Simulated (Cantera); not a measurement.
Source: NASA polynomial tables (part measured, part estimated), evaluated in Cantera. Values are per mole of reaction as written; species without (g) are pure solids or liquids, kept so even where they would boil at 1 bar.

2 OH(g) + Hg → H₂O(g) + HgO, with ΔH° = -411.3 kJ and ΔS° = -184.5 J/K at 300 K.

Q: How far is the shortcut ΔG° ≈ ΔH°(300 K) − T·ΔS°(300 K) from the full temperature-dependent value at 573, 598, 623, 648, 673, 698, 723 K?

A: 
```csv
T (K),shortcut (kJ),full (kJ),difference (kJ),difference in log10 K
573,-305.6,-305.1,-0.5,0.05
598,-301.0,-300.4,-0.6,0.05
623,-296.4,-295.8,-0.6,0.05
648,-291.8,-291.1,-0.7,0.05
673,-287.2,-286.5,-0.7,0.05
698,-282.6,-281.8,-0.7,0.05
723,-278.0,-277.2,-0.7,0.05
```
The shortcut ignores the heat-capacity change of the reaction.
